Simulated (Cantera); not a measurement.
Mixture: C2H4 : O2 : N2 = 1 : 2.73 : 10.3 (molar parts), equivalence ratio 1.1, at 1000000 Pa, adiabatic and at constant volume. Ignition delay is the time to a rise of 400 K.

Computed with Cantera and GRI-Mech 3.0 (53 species, 325 reactions). GRI-Mech 3.0 was tuned for natural gas; its chemistry of ethylene as a main component is partial and can be far from experiment. Where the delays flatten at high temperature, the 400 K rule measures the pace of heat release, not the induction time.

### Question
What does this change do: pressure from 1000000 Pa to 120000 Pa?

### Answer
```tsv
quantity	before	after
delay at 1225 K	0.510 ms	0.262 ms
delay at 1425 K	10.8 µs	36.3 µs
delay at 1625 K	2.48 µs	15.4 µs
delay at 1825 K	1.19 µs	8.56 µs
delay at 2025 K	0.707 µs	5.33 µs
apparent activation energy between 1925 and 2125 K	79 kJ/mol	74 kJ/mol
```

### Question
What does this change do: 0.074 parts H2O added?

### Answer
| quantity | before | after |
|---|---|---|
| delay at 1225 K | 0.510 ms | 0.448 ms |
| delay at 1425 K | 10.8 µs | 10.8 µs |
| delay at 1625 K | 2.48 µs | 2.46 µs |
| delay at 1825 K | 1.19 µs | 1.18 µs |
| delay at 2025 K | 0.707 µs | 0.699 µs |
| apparent activation energy between 1925 and 2125 K | 79 kJ/mol | 80 kJ/mol |
